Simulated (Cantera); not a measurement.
An isothermal, constant-pressure homogeneous reactor starts with 0.229 % C2H6, 0.288 % O2, 99.5 % N2, equivalence ratio 2.8, at 1523 K and 210000 Pa.

Model: GRI-Mech 3.0 (53 species, 325 reactions), integrated in Cantera.

x: mole fraction; the columns are a selection and need not sum to one.

| t (s) | x C2H6 | x O2 | x HCO | x CH4 | x N2O | x O | x HO2 |
|---|---|---|---|---|---|---|---|
| 1.00e-5 | 0.00226 | 0.00288 | 9.03e-12 | 7.45e-7 | <1e-12 | 3.36e-8 | 2.32e-8 |
| 4.44e-5 | 0.00206 | 0.00287 | 6.65e-9 | 1.72e-5 | 7.56e-11 | 6.21e-7 | 6.50e-7 |
| 0.000197 | [?] | [?] | [?] | [?] | [?] | [?] | [?] |
| 0.000877 | 5.63e-6 | 0.000858 | 3.60e-8 | 0.000240 | 9.09e-9 | 1.37e-6 | 3.74e-7 |
| 0.00390 | 2.38e-6 | 0.000223 | 8.26e-10 | 0.000201 | 7.11e-9 | 7.57e-8 | 6.26e-8 |
| 0.0173 | 6.38e-7 | 6.32e-5 | 7.35e-11 | 0.000216 | 2.16e-9 | 6.79e-9 | 1.09e-8 |
| 0.0770 | 1.25e-7 | 1.23e-5 | 1.41e-11 | 0.000228 | 1.75e-10 | 4.81e-10 | 1.14e-9 |
| 0.342 | 5.60e-8 | 4.02e-7 | 7.86e-12 | 0.000226 | 3.91e-11 | 1.20e-11 | 2.83e-11 |
| 1.52 | [?] | <1e-12 | 7.63e-12 | [?] | 2.21e-11 | 1.44e-12 | <1e-12 |
| 6.75 | 2.45e-8 | <1e-12 | 8.11e-12 | 0.000162 | 1.14e-11 | 1.35e-12 | <1e-12 |
| 30.0 | 1.24e-8 | <1e-12 | 1.00e-11 | 0.000125 | 1.71e-11 | 1.28e-12 | <1e-12 |

### Question
Complete the blanks.

### Answer

- 0.000197, x C2H6: 0.000678
- 0.000197, x O2: 0.00261
- 0.000197, x HCO: 1.33e-7
- 0.000197, x CH4: 0.000204
- 0.000197, x N2O: 1.63e-9
- 0.000197, x O: 2.07e-6
- 0.000197, x HO2: 1.35e-6
- 1.52, x C2H6: 4.18e-8
- 1.52, x CH4: 0.000204
